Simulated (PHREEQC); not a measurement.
Part of a PHREEQC output (ion-association model, phreeqc.dat) (species under 1e-09 mol/kgw left out):

```
Initial solution 1.

-----------------------------Solution composition------------------------------

	Elements           Molality       Moles

	F                 5.340e-02   5.340e-02
	K                 2.400e-03   2.400e-03
	P                 1.800e-03   1.800e-03
	Si                1.500e-03   1.500e-03

----------------------------Description of solution----------------------------

                                       pH  =   2.205      Charge balance
                                       pe  =   4.000
    Specific Conductance (µS/cm,  25°C)  = 2654
                        Density (g/cm³)  =   0.99777
                               Volume (L)  =   1.00361
                        Activity of water  =   0.999
                 Ionic strength (mol/kgw)  =   1.075e-02
                       Mass of water (kg)  =   1.000e+00
                 Total alkalinity (eq/kg)  =  -5.280e-02
                       Temperature (°C)  =  25.00
                  Electrical balance (eq)  =  -3.386e-12
 Percent error, 100*(Cat-|An|)/(Cat+|An|)  =  -0.00
                               Iterations  =  12
                                  Total H  = 1.110628e+02
                                  Total O  = 5.551342e+01

----------------------------Distribution of species----------------------------

                                               Log       Log       Log    mole V
   Species          Molality    Activity  Molality  Activity     Gamma  cm³/mol

   H+              6.853e-03   6.243e-03    -2.164    -2.205    -0.040      0.00
   H2O             5.551e+01   9.990e-01     1.744    -0.000     0.000     18.07
F             5.340e-02
   HF              3.845e-02   3.855e-02    -1.415    -1.414     0.001     12.50
   F-              4.590e-03   4.117e-03    -2.338    -2.385    -0.047     -1.25
   SiF6-2          1.500e-03   9.893e-04    -2.824    -3.005    -0.181     42.84
   HF2-            6.775e-04   6.090e-04    -3.169    -3.215    -0.046     22.13
K             2.400e-03
   K+              2.400e-03   2.153e-03    -2.620    -2.667    -0.047      9.07
P             1.800e-03
   H2PO4-          9.851e-04   8.888e-04    -3.007    -3.051    -0.045     33.29
   H3PO4           8.149e-04   8.169e-04    -3.089    -3.088     0.001     47.41
   HPO4-2          1.340e-08   8.839e-09    -7.873    -8.054    -0.181      6.98
Si            1.500e-03
   SiF6-2          1.500e-03   9.893e-04    -2.824    -3.005    -0.181     42.84

------------------------------Saturation indices-------------------------------

  Phase               SI** log IAP   log K(298 K,   1 atm)

  Chalcedony       -6.50    -10.05   -3.55  SiO2
  H2(g)           -12.46    -15.56   -3.10  H2
  H2O(g)           -1.50     -0.00    1.50  H2O
  O2(g)           -58.37    -61.26   -2.89  O2
  Quartz           -6.07    -10.05   -3.98  SiO2
  SiO2(a)          -7.34    -10.05   -2.71  SiO2

**For a gas, SI = log10(fugacity). Fugacity = pressure * phi / 1 atm.
  For ideal gases, phi = 1.
```

What share of the F does its main species hold, and what mean charge does dissolved F carry?

HF holds 72 % of the F; over all its species the charge per F is -0.15.

This is a speciation only: nothing precipitates in the calculation. Complexes and solids missing from the database can't appear. SiF6-2 is the database's only silicon fluoride. Rows of some solids may be left out of the saturation table. The pe isn't typed and stays at its default of 4, so the indices of metals, sulfur and redox gases mean little. The printed conductance leaves out ions that have no diffusion coefficient in the database.
